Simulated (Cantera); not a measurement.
Cantera run:

```python
import numpy as np
import cantera as ct

gas_names = """
    O3 N2O NO
""".split()
cond_names = """
    ZrN(s) ZrN(L) Zr(a) Zr(b) Zr(L)
""".split()


def load(file, names, dense=False):
    # The tables refer to 1 bar. Condensed volumes are neglected.
    table = {s.name: s for s in ct.Species.list_from_file(file)}
    out = []
    for n in names:
        d = dict(table[n].input_data)
        d["thermo"] = dict(d["thermo"], **{"reference-pressure": 1e5})
        if dense:
            d["equation-of-state"] = {"model": "constant-volume", "density": "1e6 g/cm^3"}
        out.append(ct.Species.from_dict(d))
    return out


species = {s.name: s for s in load("nasa_gas.yaml", gas_names) + load("nasa_condensed.yaml", cond_names)}
# Each term lists the table entries of one substance; the one whose range holds T is used.
reactions = {
    'O3(g) + 6 ZrN = 3 N2O(g) + 6 Zr':
        [(-1, ['O3']), (-6, ['ZrN(s)', 'ZrN(L)']), (3, ['N2O']), (6, ['Zr(a)', 'Zr(b)', 'Zr(L)'])],
    '3 Zr + 3 NO(g) = O3(g) + 3 ZrN':
        [(-3, ['Zr(a)', 'Zr(b)', 'Zr(L)']), (-3, ['NO']), (1, ['O3']), (3, ['ZrN(s)', 'ZrN(L)'])],
}


def pick(names, T):
    return next(species[n] for n in names if species[n].thermo.min_temp <= T <= species[n].thermo.max_temp)


results = []
for label, terms in reactions.items():
    print(label)
    print("     T/K   dH/kJ  dS/(J/K)   dG/kJ   log10 K")
    for T in [2473, 2498, 2523, 2548, 2573, 2598, 2623, 2648, 2673]:
        used = [(nu, pick(names, T)) for nu, names in terms]
        dH = sum(nu * s.thermo.h(T) for nu, s in used) / 1e6
        dS = sum(nu * s.thermo.s(T) for nu, s in used) / 1e3
        dG = dH - T * dS / 1e3
        logK = -dG * 1e6 / (ct.gas_constant * T * np.log(10))
        results.append((label, T, dH, dS, dG, logK, [s.name for _, s in used]))
        print(f"{T:8g} {dH:8.1f} {dS:8.1f} {dG:8.1f} {logK:8.2f}")
```

Result:

```
O3(g) + 6 ZrN = 3 N2O(g) + 6 Zr
     T/K   dH/kJ  dS/(J/K)   dG/kJ   log10 K
    2473   2376.5    437.2   1295.3   -27.36
    2498   2375.9    437.0   1284.4   -26.86
    2523   2375.3    436.7   1273.4   -26.36
    2548   2374.6    436.5   1262.5   -25.88
    2573   2373.9    436.2   1251.6   -25.41
    2598   2373.1    435.9   1240.7   -24.95
    2623   2372.3    435.6   1229.8   -24.49
    2648   2371.5    435.3   1218.9   -24.04
    2673   2370.7    434.9   1208.1   -23.61
3 Zr + 3 NO(g) = O3(g) + 3 ZrN
     T/K   dH/kJ  dS/(J/K)   dG/kJ   log10 K
    2473  -1246.3   -388.4   -285.8     6.04
    2498  -1245.5   -388.1   -276.1     5.77
    2523  -1244.6   -387.7   -266.4     5.52
    2548  -1243.7   -387.3   -256.7     5.26
    2573  -1242.8   -387.0   -247.1     5.02
    2598  -1241.8   -386.6   -237.4     4.77
    2623  -1240.8   -386.2   -227.7     4.54
    2648  -1239.8   -385.9   -218.1     4.30
    2673  -1238.8   -385.5   -208.4     4.07
```

Standard-state values (1 bar) from the NASA 1993 polynomials, evaluated with Cantera. ZrN: taken at fixed stoichiometry. Condensed species are held in their standard states even where they would react or evaporate.
